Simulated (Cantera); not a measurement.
Charge: 1 mol (CH3)2SiCl2, 0.46 mol CH4, 670 mol H2.

These are equilibrium values from Cantera (NASA tables, ideal gas, pure condensed phases), not measurements of a reactor. Candidate condensed phases: C, C6H6, C7H8, C8H18, Si, SiC; 109 gas species. The feed counts by its element totals alone. The tables' values for SiCl3 are old estimates. Kinetics and transport are ignored.

Stable condensed phases, one row left out:

```
T in °C \ P in Pa
            100    220    460   1000   2200   4600  10000  22000  46000 100000
   1550       A      A      A      A      A      A      A      A      A      A
   1500       A      A      A      A      A      A      A      A      A      A
   1450       A      A      A      A      A      A      A      A      A      A
   1400       A      A      A      A      A      A      A      A      A      A
   1350       A      A      A      A      A      A      A      A      A      A
   1250       A      A      A      A      A      A      A      A      A      B
   1200       A      A      A      A      A      A      A      A      A      B
   1150       A      A      A      A      A      A      A      A      A      B
   1100       A      A      A      A      A      A      A      A      B      B
   1050       A      A      A      A      A      A      A      A      B      B
   1000       A      A      A      A      A      A      A      A      B      B
```

A: C + SiC; B: SiC.

Problem. Give the row for 1300 °C.

Solution. 100: C + SiC; 220: C + SiC; 460: C + SiC; 1000: C + SiC; 2200: C + SiC; 4600: C + SiC; 10000: C + SiC; 22000: C + SiC; 46000: C + SiC; 100000: C + SiC.
